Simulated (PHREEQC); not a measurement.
PHREEQC input (ion-association model, phreeqc.dat):

```
SOLUTION 1
  temp 20
  pressure 500
  units mmol/kgw
  pH 7 charge
  Cl 10
  S(6) 20
  Cu(2) 20
END
```

Output (species under 1e-12 mol/kgw left out):

```
Initial solution 1.

-----------------------------Solution composition------------------------------

	Elements           Molality       Moles

	Cl                1.000e-02   1.000e-02
	Cu(2)             2.000e-02   2.000e-02
	S(6)              2.000e-02   2.000e-02

----------------------------Description of solution----------------------------

                                       pH  =   2.185      Charge balance
                                       pe  =   4.000
    Specific Conductance (µS/cm,  20°C)  = 5236
                        Density (g/cm³)  =   1.02371
                               Volume (L)  =   0.98031
                        Activity of water  =   0.999
                 Ionic strength (mol/kgw)  =   6.597e-02
                       Mass of water (kg)  =   1.000e+00
                 Total alkalinity (eq/kg)  =  -1.000e-02
                       Temperature (°C)  =  20.00
                           Pressure (atm)  = 500.00
                  Electrical balance (eq)  =   2.458e-12
 Percent error, 100*(Cat-|An|)/(Cat+|An|)  =   0.00
                               Iterations  =   8
                                  Total H  = 1.110224e+02
                                  Total O  = 5.558622e+01

----------------------------Distribution of species----------------------------

                                               Log       Log       Log    mole V
   Species          Molality    Activity  Molality  Activity     Gamma  cm³/mol

   H+              7.722e-03   6.539e-03    -2.112    -2.185    -0.072      0.00
   OH-             1.964e-12   1.567e-12   -11.707   -11.805    -0.098     -1.83
   H2O             5.551e+01   9.991e-01     1.744    -0.000     0.000     17.66
Cl            1.000e-02
   Cl-             9.872e-03   7.912e-03    -2.006    -2.102    -0.096     18.44
   CuCl+           1.270e-04   1.020e-04    -3.896    -3.991    -0.095      2.23
   CuCl2           3.710e-07   3.767e-07    -6.431    -6.424     0.007     24.79
   CuCl3-          2.948e-11   2.369e-11   -10.530   -10.625    -0.095     (0)
Cu(2)         2.000e-02
   Cu+2            1.507e-02   6.928e-03    -1.822    -2.159    -0.337    -21.98
   CuSO4           4.806e-03   4.879e-03    -2.318    -2.312     0.007     12.42
   CuCl+           1.270e-04   1.020e-04    -3.896    -3.991    -0.095      2.23
   CuCl2           3.710e-07   3.767e-07    -6.431    -6.424     0.007     24.79
   CuOH+           1.204e-08   9.678e-09    -7.919    -8.014    -0.095     (0)
   Cu2(OH)2+2      5.731e-11   2.474e-11   -10.242   -10.607    -0.365     (0)
   CuCl3-          2.948e-11   2.369e-11   -10.530   -10.625    -0.095     (0)
   Cu(OH)2         4.389e-12   4.456e-12   -11.358   -11.351     0.007     (0)
S(6)          2.000e-02
   SO4-2           1.292e-02   5.637e-03    -1.889    -2.249    -0.360     12.42
   CuSO4           4.806e-03   4.879e-03    -2.318    -2.312     0.007     12.42
   HSO4-           2.278e-03   1.846e-03    -2.642    -2.734    -0.091     39.24

------------------------------Saturation indices-------------------------------

  Phase               SI** log IAP   log K(293 K, 500 atm)

  H2(g)           -12.41    -15.75   -3.34  H2
  H2O(g)           -1.47     -0.00    1.47  H2O
  O2(g)           -59.86    -62.97   -3.12  O2

**For a gas, SI = log10(fugacity). Fugacity = pressure * phi / 1 atm.
  For ideal gases, phi = 1.
```

This is a speciation only: nothing precipitates in the calculation. Under pressure, the constants of complexes without a molar volume in the database are unreliable. Rows of some solids may be left out of the saturation table. The pe isn't typed and stays at its default of 4, so the indices of metals, sulfur and redox gases mean little. Solids without a molar volume get a wrong pressure term in the table.
